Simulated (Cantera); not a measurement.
An isothermal, constant-pressure homogeneous reactor starts with C2H6 : O2 : N2 = 0.017 : 0.01 : 1 (molar parts), equivalence ratio 6.0, at 975 K and 660 Torr.

Model: GRI-Mech 3.0 (53 species, 325 reactions), integrated in Cantera. GRI-Mech 3.0 stops at C3 and has no aromatics, soot or wall deposition, so with more carbon than oxygen in the feed, carbon stays in small species such as C2H2 where larger ones or solid carbon would form. Below about 1000 K GRI-Mech 3.0 lacks low-temperature oxidation paths.

**Question.** Predict: x(C2H6) at 20.0 s; x(O2) at 20.0 s; x(H2) at 20.0 s.

**Answer.** 
* **x(C2H6) at 20.0 s**: 0.000779 (gas-phase equilibrium 1.08e-6)
* **x(O2) at 20.0 s**: 9.36e-9 (gas-phase equilibrium <1e-12)
* **x(H2) at 20.0 s**: 0.00875 (gas-phase equilibrium 0.0221)
